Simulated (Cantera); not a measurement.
Cantera run:

```python
import numpy as np
import cantera as ct

gas_names = """
    Electron C C+ C- CF CF+ CF2 CF2+ CF3 CF3+ CF4 CH CH+ CHF3 CH2 CH2F2 CH3 CH3F CH4 C2 C2+ C2- C2F2
    C2F4 C2H C2HF C2H2,acetylene C2H2,vinylidene C2H3,vinyl C2H4 C2H5 C2H6 C3 C3H3,propargyl C3H4,allene
    C3H4,propyne C3H4,cyclo- C3H5,allyl C3H6,propylene C3H6,cyclo- C3H7,n-propyl C3H7,i-propyl C3H8 C4
    C4H2 C4H4,1,3-cyclo- C4H6,butadiene C4H6,2-butyne C4H6,cyclo- C4H8,1-butene C4H8,cis2-buten
    C4H8,tr2-butene C4H8,isobutene C4H8,cyclo- C4H9,n-butyl C4H9,i-butyl C4H9,s-butyl C4H9,t-butyl
    C4H10,isobutane C4H10,n-butane C5 C5H6,1,3cyclo- C5H8,cyclo- C5H10,1-pentene C5H10,cyclo-
    C5H11,pentyl C5H11,t-pentyl C5H12,n-pentane C5H12,i-pentane CH3C(CH3)2CH3 C6H2 C6H5,phenyl C6H6
    C6H10,cyclo- C6H12,1-hexene C6H12,cyclo- C6H13,n-hexyl C7H7,benzyl C7H8 C7H14,1-heptene
    C7H15,n-heptyl C7H16,n-heptane C8H8,styrene C8H10,ethylbenz C8H16,1-octene C8H17,n-octyl
    C8H18,isooctane C8H18,n-octane C9H19,n-nonyl C10H8,naphthale C10H21,n-decyl C12H9,o-bipheny
    C12H10,bipheny F F+ F- F2 H H+ H- HF H2 H2+ H2- H2F2 H3F3 H4F4 H5F5 H6F6 H7F7
""".split()
cond_names = """
    C(gr) C6H6(L) C7H8(L) C8H18(L),n-octa
""".split()


def load(file, names, dense=False):
    # The tables refer to 1 bar. Condensed volumes are neglected.
    table = {s.name: s for s in ct.Species.list_from_file(file)}
    out = []
    for n in names:
        d = dict(table[n].input_data)
        d["thermo"] = dict(d["thermo"], **{"reference-pressure": 1e5})
        if dense:
            d["equation-of-state"] = {"model": "constant-volume", "density": "1e6 g/cm^3"}
        out.append(ct.Species.from_dict(d))
    return out


gas = ct.Solution(thermo="ideal-gas", species=load("nasa_gas.yaml", gas_names))
cond = {s.name: ct.Solution(thermo="fixed-stoichiometry", species=[s], name=s.name)
        for s in load("nasa_condensed.yaml", cond_names, dense=True)}
atoms = {
    'c-C4F8': {'C': 4, 'F': 8},
    'H2': {'H': 2},
    'F2': {'F': 2},
}
top_T = {'C(gr)': 4500}  # K; cautious upper limits of use, not melting points


def equilibrate(T, P, feed):
    n = {}
    for name, mol in feed.items():
        for a, k in atoms[name].items():
            n[a] = n.get(a, 0.0) + k * mol
    gas.TPX = T, P, n
    mass = sum(n.values()) * gas.mean_molecular_weight
    gas.equilibrate("TP")
    valid = [c for c in cond.values() if c.min_temp <= T <= top_T.get(c.name, c.max_temp)]
    mix = ct.Mixture([(gas, mass / gas.mean_molecular_weight)] + [(c, 0.0) for c in valid])
    mix.T, mix.P = T, P
    mix.equilibrate("TP", solver="vcs", rtol=1e-11, max_steps=5000)
    return mix


results = []
feed = {'c-C4F8': 1, 'H2': 5.2, 'F2': 0.012}  # mol
P = 10000  # Pa
for T in [3000, 3250, 3500, 3750, 4000, 4250, 4500, 4750, 5000]:
    mix = equilibrate(T, P, feed)
    results.append((T, P, feed, dict(zip(mix.species_names, mix.species_moles))))

top = {s: max(r[3][s] / sum(r[3][g] for g in gas_names) for r in results) for s in gas_names}
cols = sorted((s for s in top if top[s] > 1e-05), key=lambda s: -top[s])[:8]
seen = [c for c in cond_names if any(r[3].get(c, 0) > 1e-12 for r in results)]
print("log10 of partial pressures in bar; condensed amounts in mol")
print(f"{'T/K':>10s}" + "".join(f"{s[:9]:>10s}" for s in cols + seen))
for T, P, feed, n in results:
    ng = sum(n[g] for g in gas_names)
    print(f"{T:10.4g}" + "".join(f"{np.log10(max(n[s] / ng * P / 1e5, 1e-99)):10.3f}" for s in cols)
          + "".join(f"{n.get(c, 0):10.4g}" for c in seen))
```

It prints:

```
log10 of partial pressures in bar; condensed amounts in mol
       T/K        HF         H         F         C        C3        H2        CF        C2     C(gr)
      3000    -1.098    -1.913    -2.997    -4.295    -3.506    -2.223    -3.933    -4.499     3.776
      3250    -1.163    -1.740    -2.437    -3.342    -2.441    -2.492    -3.167    -3.413     2.295
      3500    -1.297    -1.603    -2.022    -2.729    -2.139    -2.748    -2.779    -2.888         0
      3750    -1.482    -1.475    -1.739    -2.340    -2.309    -2.952    -2.665    -2.721         0
      4000    -1.764    -1.395    -1.580    -2.055    -2.620    -3.195    -2.707    -2.682         0
      4250    -2.114    -1.359    -1.505    -1.879    -3.126    -3.479    -2.888    -2.803         0
      4500    -2.478    -1.345    -1.472    -1.800    -3.806    -3.767    -3.161    -3.063         0
      4750    -2.826    -1.339    -1.458    -1.770    -4.537    -4.039    -3.461    -3.379         0
      5000    -3.149    -1.336    -1.452    -1.759    -5.242    -4.289    -3.754    -3.694         0
```

Method: chemical equilibrium by Gibbs-energy minimisation in Cantera with the NASA 1993 tables (ideal gas, pure condensed phases). The feed counts by its element totals alone.
